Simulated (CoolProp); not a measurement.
A single-stage vapour-compression cycle with the fluid: evaporating at 315.15 K (dew point), condensing at 355.15 K (bubble point), superheat 8 K, subcooling 0 K, compressor efficiency 0.6, no pressure losses. The same conditions are run with several fluids, on thermodynamics alone (safety and materials aside).

Model: reference Helmholtz-energy equation of state of each fluid (CF3OCH3 (HFE-143m): Akasaka 2012; R1336mzz(Z): McLinden 2020; c-C4F8 (RC318): Platzer 1990; chloromethane (R40): Thol 2014; n-heptane: Span 2003; hydrogen sulfide: Lemmon 2006), in CoolProp. The equations of Platzer and Polt are older, rougher fits.

**Question.** Rank CF3OCH3 (HFE-143m), R1336mzz(Z), c-C4F8 (RC318), chloromethane (R40), n-heptane, hydrogen sulfide by cooling COP, highest first.

**Answer.** n-heptane (4.00), chloromethane (R40) (3.85), R1336mzz(Z) (3.79), CF3OCH3 (HFE-143m) (3.21), hydrogen sulfide (3.12), c-C4F8 (RC318) (3.00)

```tsv
fluid	pressure ratio	discharge temperature (K)	refrigerating effect (kJ/kg)	volumetric capacity (kJ/m³)
CF3OCH3 (HFE-143m)	2.52	372.1	104	4360
R1336mzz(Z)	3.30	362.2	116	1030
c-C4F8 (RC318)	2.70	356.5	53.8	2400
chloromethane (R40)	2.49	413.9	290	5780
n-heptane	4.53	361.6	273	139
hydrogen sulfide	2.20	420.7	278	13400
```
